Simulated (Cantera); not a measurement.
Standard-state values (1 bar) from the NASA 1993 polynomials, evaluated with Cantera. Values are per mole of reaction as written; species without (g) are pure solids or liquids, kept so even where they would boil at 1 bar.

HgO + N2O(g) → Hg + 2 NO(g)

| T (K) | ΔH° (kJ) | ΔS° (J/K) | ΔG° (kJ) | log10 K |
|---|---|---|---|---|
| 300 | … | … | … | … |
| 373 | … | … | … | … |
| 423 | … | … | … | … |
| 473 | 191.3 | 206.4 | 93.7 | -10.35 |
| 523 | 190.9 | 205.5 | 83.4 | -8.33 |
| 573 | 190.3 | 204.5 | 73.1 | -6.67 |
| 623 | … | … | … | … |
| 673 | 188.9 | 202.3 | 52.8 | -4.10 |
| 723 | 188.2 | 201.2 | 42.7 | -3.09 |
| 773 | 187.4 | 200.1 | 32.7 | -2.21 |

**Question.** Complete the blanks.

**Answer.** 
- 300, ΔH° (kJ): 191.7
- 300, ΔS° (J/K): 207.3
- 300, ΔG° (kJ): 129.6
- 300, log10 K: -22.56
- 373, ΔH° (kJ): 191.8
- 373, ΔS° (J/K): 207.6
- 373, ΔG° (kJ): 114.4
- 373, log10 K: -16.02
- 423, ΔH° (kJ): 191.7
- 423, ΔS° (J/K): 207.2
- 423, ΔG° (kJ): 104.0
- 423, log10 K: -12.85
- 623, ΔH° (kJ): 189.7
- 623, ΔS° (J/K): 203.4
- 623, ΔG° (kJ): 62.9
- 623, log10 K: -5.28
